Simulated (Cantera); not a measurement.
Charge: 1 mol SiC, a varied amount of CO2, 740 mol N2, at 1.10 bar.

Cantera equilibrium calculation (NASA polynomials, part measured and part estimated; ideal gas, pure solids and liquids). Candidate condensed phases: C, Si, SiC, SiO2, Si2N2O, Si3N4; 34 gas species. N2 is the only nitrogen source here; it is nearly inert below about 1500 K, so the nitride shown seldom forms there in practice. Mutual solubility and eutectic melting of coexisting phases are not modelled. Kinetics and transport are ignored.

### Question
What condenses at these points (T in K, n(CO2) in mol): (1498, 0.49); (1798, 0.21); (1723, 0.31); (1623, 0.028); (1648, 0.12); (1648, 0.49)?

### Answer
```tsv
T (K)	n(CO2) in mol	condensed phases	Si condensed (%)
1498	0.49	C + Si2N2O	100.0
1798	0.21	SiC + Si3N4	99.4
1723	0.31	SiC + Si3N4	99.7
1623	0.028	C + Si3N4	100.0
1648	0.12	C + Si3N4	100.0
1648	0.49	C + Si2N2O + Si3N4	99.9
```
